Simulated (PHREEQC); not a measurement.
Part of a PHREEQC output (ion-association model, wateq4f.dat) (species under 1e-09 mol/kgw left out):

```
Initial solution 1.

-----------------------------Solution composition------------------------------

	Elements           Molality       Moles

	Cl                5.400e-05   5.400e-05
	Na                5.400e-05   5.400e-05
	S(-2)             3.600e-04   3.600e-04

----------------------------Description of solution----------------------------

                                       pH  =   5.197      Charge balance
                                       pe  =   4.000
                        Activity of water  =   1.000
                 Ionic strength (mol/kgw)  =   6.042e-05
                       Mass of water (kg)  =   1.000e+00
                 Total alkalinity (eq/kg)  =  -3.237e-13
                       Temperature (°C)  =  25.00
                  Electrical balance (eq)  =   3.237e-13
 Percent error, 100*(Cat-|An|)/(Cat+|An|)  =   0.00
                               Iterations  =   6
                                  Total H  = 1.110132e+02
                                  Total O  = 5.550622e+01

----------------------------Distribution of species----------------------------

                                               Log       Log       Log    mole V
   Species          Molality    Activity  Molality  Activity     Gamma  cm³/mol

   H+              6.418e-06   6.360e-06    -5.193    -5.197    -0.004      0.00
   OH-             1.588e-09   1.574e-09    -8.799    -8.803    -0.004     (0)
   H2O             5.551e+01   1.000e+00     1.744    -0.000     0.000     18.07
Cl            5.400e-05
   Cl-             5.400e-05   5.351e-05    -4.268    -4.272    -0.004     (0)
Na            5.400e-05
   Na+             5.400e-05   5.351e-05    -4.268    -4.272    -0.004     (0)
S(-2)         3.600e-04
   H2S             3.536e-04   3.536e-04    -3.452    -3.452     0.000     (0)
   HS-             6.416e-06   6.358e-06    -5.193    -5.197    -0.004     (0)

------------------------------Saturation indices-------------------------------

  Phase               SI** log IAP   log K(298 K,   1 atm)

  H2(g)           -18.39    -21.54   -3.15  H2
  H2O(g)           -1.51     -0.00    1.51  H2O
  H2S(g)           -2.45     -3.45   -1.00  H2S
  Halite          -10.13     -8.54    1.58  NaCl
  O2(g)           -46.40    -49.29   -2.89  O2
  Sulfur           10.11     -4.92  -15.03  S

**For a gas, SI = log10(fugacity). Fugacity = pressure * phi / 1 atm.
  For ideal gases, phi = 1.
```

What share of the S does its main species hold, and what mean charge does dissolved S carry?

H2S holds 98 % of the S; over all its species the charge per S is -0.02.

This is a speciation only: nothing precipitates in the calculation. The polysulfide entries of wateq4f.dat were taken out for this run. Rows of some solids may be left out of the saturation table. The pe isn't typed and stays at its default of 4, so the indices of metals, sulfur and redox gases mean little.
